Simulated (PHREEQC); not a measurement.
Predominance of Mn at 25 °C: total Mn 4e-05 mol/kgw, in an inert sodium salt; pH is set by adding NaOH or an inert acid, and the ionic strength runs from 0.010 to 0.15 mol/kgw over the map. No CO2 enters from the air. The second axis is pe, inside the stability field of water, with full redox equilibrium. The run lets Pyrochroite, Pyrolusite, Manganite, Hausmannite, Bixbyite precipitate or redissolve, and no other solid.  Each point names the form that holds most of the Mn.

The numbers come from PHREEQC with the ion-association model, wateq4f.dat.

Task: Which form predominates at each of these points? (1) pH 12, pe -7 (Eh -0.41 V); (2) pH 9, pe -4 (Eh -0.24 V); (3) pH 11, pe -1 (Eh -0.06 V); (4) pH 13, pe -7 (Eh -0.41 V); (5) pH 9, pe 10 (Eh 0.59 V); (6) pH 13, pe -1 (Eh -0.06 V); (7) pH 11, pe 7 (Eh 0.41 V).

Result: (1) Pyrochroite (solid); (2) Mn+2; (3) Hausmannite (solid); (4) Pyrochroite (solid); (5) Pyrolusite (solid); (6) Hausmannite (solid); (7) Pyrolusite (solid).

Phases and species missing from the database can't appear, and slow reactions may keep a real system off this map.
